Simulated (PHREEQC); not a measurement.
PHREEQC input (ion-association model, wateq4f.dat):

```
SOLUTION 1
  temp 30
  units mmol/kgw
  pH 7 charge
  Cl 10.4
  Zn 5.2
  S(6) 0.81
  Na 0.62
END
```

Output (species under 1e-12 mol/kgw left out):

```
Initial solution 1.

-----------------------------Solution composition------------------------------

	Elements           Molality       Moles

	Cl                1.040e-02   1.040e-02
	Na                6.200e-04   6.200e-04
	S(6)              8.100e-04   8.100e-04
	Zn                5.200e-03   5.200e-03

----------------------------Description of solution----------------------------

                                       pH  =   3.063      Charge balance
                                       pe  =   4.000
                        Activity of water  =   1.000
                 Ionic strength (mol/kgw)  =   1.681e-02
                       Mass of water (kg)  =   1.000e+00
                 Total alkalinity (eq/kg)  =  -1.000e-03
                       Temperature (°C)  =  30.00
                  Electrical balance (eq)  =   4.082e-14
 Percent error, 100*(Cat-|An|)/(Cat+|An|)  =   0.00
                               Iterations  =   5
                                  Total H  = 1.110134e+02
                                  Total O  = 5.550946e+01

----------------------------Distribution of species----------------------------

                                               Log       Log       Log    mole V
   Species          Molality    Activity  Molality  Activity     Gamma  cm³/mol

   H+              9.654e-04   8.640e-04    -3.015    -3.063    -0.048      0.00
   OH-             1.914e-11   1.674e-11   -10.718   -10.776    -0.058     (0)
   H2O             5.551e+01   9.997e-01     1.744    -0.000     0.000     18.09
Cl            1.040e-02
   Cl-             1.030e-02   9.013e-03    -1.987    -2.045    -0.058     (0)
   ZnCl+           1.024e-04   8.983e-05    -3.990    -4.047    -0.057     (0)
   ZnCl2           8.614e-07   8.647e-07    -6.065    -6.063     0.002     (0)
   ZnCl3-          1.027e-08   9.007e-09    -7.988    -8.045    -0.057     (0)
   ZnOHCl          1.025e-09   1.029e-09    -8.989    -8.987     0.002     (0)
   ZnCl4-2         7.019e-11   4.230e-11   -10.154   -10.374    -0.220     (0)
Na            6.200e-04
   Na+             6.190e-04   5.444e-04    -3.208    -3.264    -0.056     (0)
   NaSO4-          1.033e-06   9.118e-07    -5.986    -6.040    -0.054     (0)
S(6)          8.100e-04
   SO4-2           5.382e-04   3.239e-04    -3.269    -3.490    -0.221     (0)
   ZnSO4           2.342e-04   2.351e-04    -3.630    -3.629     0.002     (0)
   HSO4-           3.459e-05   3.041e-05    -4.461    -4.517    -0.056     (0)
   NaSO4-          1.033e-06   9.118e-07    -5.986    -6.040    -0.054     (0)
   Zn(SO4)2-2      1.002e-06   5.958e-07    -5.999    -6.225    -0.226     (0)
Zn            5.200e-03
   Zn+2            4.862e-03   2.981e-03    -2.313    -2.526    -0.212     (0)
   ZnSO4           2.342e-04   2.351e-04    -3.630    -3.629     0.002     (0)
   ZnCl+           1.024e-04   8.983e-05    -3.990    -4.047    -0.057     (0)
   Zn(SO4)2-2      1.002e-06   5.958e-07    -5.999    -6.225    -0.226     (0)
   ZnCl2           8.614e-07   8.647e-07    -6.065    -6.063     0.002     (0)
   ZnCl3-          1.027e-08   9.007e-09    -7.988    -8.045    -0.057     (0)
   ZnOH+           6.254e-09   5.492e-09    -8.204    -8.260    -0.056     (0)
   ZnOHCl          1.025e-09   1.029e-09    -8.989    -8.987     0.002     (0)
   ZnCl4-2         7.019e-11   4.230e-11   -10.154   -10.374    -0.220     (0)

------------------------------Saturation indices-------------------------------

  Phase               SI** log IAP   log K(303 K,   1 atm)

  Bianchite        -4.25     -6.02   -1.77  ZnSO4:6H2O
  Goslarite        -4.10     -6.02   -1.92  ZnSO4:7H2O
  H2(g)           -14.13    -17.30   -3.17  H2
  H2O(g)           -1.38     -0.00    1.38  H2O
  Halite           -6.90     -5.31    1.59  NaCl
  Mirabilite       -9.13    -10.02   -0.88  Na2SO4:10H2O
  O2(g)           -53.27    -56.20   -2.93  O2
  Thenardite       -9.83    -10.02   -0.19  Na2SO4
  Zincite(c)       -7.27      3.60   10.88  ZnO
  Zincosite        -8.79     -6.02    2.78  ZnSO4
  Zn(OH)2-a        -8.85      3.60   12.45  Zn(OH)2
  Zn(OH)2-b        -8.15      3.60   11.75  Zn(OH)2
  Zn(OH)2-c        -8.60      3.60   12.20  Zn(OH)2
  Zn(OH)2-e        -7.90      3.60   11.50  Zn(OH)2
  Zn(OH)2-g        -8.11      3.60   11.71  Zn(OH)2
  Zn2(OH)2SO4      -9.91     -2.41    7.50  Zn2(OH)2SO4
  Zn2(OH)3Cl      -13.11      2.09   15.20  Zn2(OH)3Cl
  Zn3O(SO4)2      -26.70     -8.43   18.27  ZnO:2ZnSO4
  Zn4(OH)6SO4     -23.61      4.79   28.40  Zn4(OH)6SO4
  Zn5(OH)8Cl2     -30.71      7.79   38.50  Zn5(OH)8Cl2
  ZnCl2           -13.43     -6.62    6.82  ZnCl2
  ZnMetal         -35.84    -10.53   25.31  Zn
  ZnO(a)           -7.71      3.60   11.31  ZnO
  ZnSO4:H2O        -5.32     -6.02   -0.70  ZnSO4:H2O

**For a gas, SI = log10(fugacity). Fugacity = pressure * phi / 1 atm.
  For ideal gases, phi = 1.
```

No solid was allowed to form. Species that the database lacks are ignored. Rows of some solids may be left out of the saturation table. The pe isn't typed and stays at its default of 4, so the indices of metals, sulfur and redox gases mean little.
